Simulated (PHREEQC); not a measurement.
PHREEQC input (ion-association model, wateq4f.dat):

```
SOLUTION 1
  temp 25
  units mmol/kgw
  pH 7 charge
  F 35
  Cs 20
  Cl 0.55
END
```

Output (species under 1e-12 mol/kgw left out):

```
Initial solution 1.

-----------------------------Solution composition------------------------------

	Elements           Molality       Moles

	Cl                5.500e-04   5.500e-04
	Cs                2.000e-02   2.000e-02
	F                 3.500e-02   3.500e-02

----------------------------Description of solution----------------------------

                                       pH  =   3.275      Charge balance
                                       pe  =   4.000
                        Activity of water  =   0.999
                 Ionic strength (mol/kgw)  =   2.060e-02
                       Mass of water (kg)  =   1.000e+00
                 Total alkalinity (eq/kg)  =  -1.555e-02
                       Temperature (°C)  =  25.00
                  Electrical balance (eq)  =   3.715e-19
 Percent error, 100*(Cat-|An|)/(Cat+|An|)  =   0.00
                               Iterations  =   8
                                  Total H  = 1.110280e+02
                                  Total O  = 5.550622e+01

----------------------------Distribution of species----------------------------

                                               Log       Log       Log    mole V
   Species          Molality    Activity  Molality  Activity     Gamma  cm³/mol

   H+              5.978e-04   5.311e-04    -3.223    -3.275    -0.051      0.00
   OH-             2.176e-11   1.883e-11   -10.662   -10.725    -0.063     (0)
   H2O             5.551e+01   9.991e-01     1.744    -0.000     0.000     18.07
Cl            5.500e-04
   Cl-             5.500e-04   4.763e-04    -3.260    -3.322    -0.063     (0)
Cs            2.000e-02
   Cs+             2.000e-02   1.738e-02    -1.699    -1.760    -0.061     (0)
F             3.500e-02
   F-              1.908e-02   1.651e-02    -1.719    -1.782    -0.063     (0)
   HF              1.309e-02   1.315e-02    -1.883    -1.881     0.002     (0)
   HF2-            9.632e-04   8.335e-04    -3.016    -3.079    -0.063     (0)
   H2F2            4.488e-04   4.509e-04    -3.348    -3.346     0.002     (0)

------------------------------Saturation indices-------------------------------

  Phase               SI** log IAP   log K(298 K,   1 atm)

  H2(g)           -14.55    -17.70   -3.15  H2
  H2O(g)           -1.51     -0.00    1.51  H2O
  O2(g)           -54.09    -56.98   -2.89  O2

**For a gas, SI = log10(fugacity). Fugacity = pressure * phi / 1 atm.
  For ideal gases, phi = 1.
```

No solid was allowed to form. Rows of some solids may be left out of the saturation table. The pe isn't typed and stays at its default of 4, so the indices of metals, sulfur and redox gases mean little.
